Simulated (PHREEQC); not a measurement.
Solution (25 °C): 6 mmol/kgw H2SO4, 0.00091 mmol/kgw H4SiO4 and 16 mmol/kgw CO2. Closed to the air; pH follows from the charge balance.

All values are PHREEQC results (ion-association model, phreeqc.dat), not measurements.

### Question
Give the saturation index SI = log(IAP/K) of Quartz (SiO2), Chalcedony (SiO2), SiO2(a) (SiO2), before anything precipitates. Which could form?

### Answer
Quartz -2.06; Chalcedony -2.49; SiO2(a) -3.33. All of them are undersaturated. (pH 2.06.)

A positive SI says that a solid can form, not how fast.
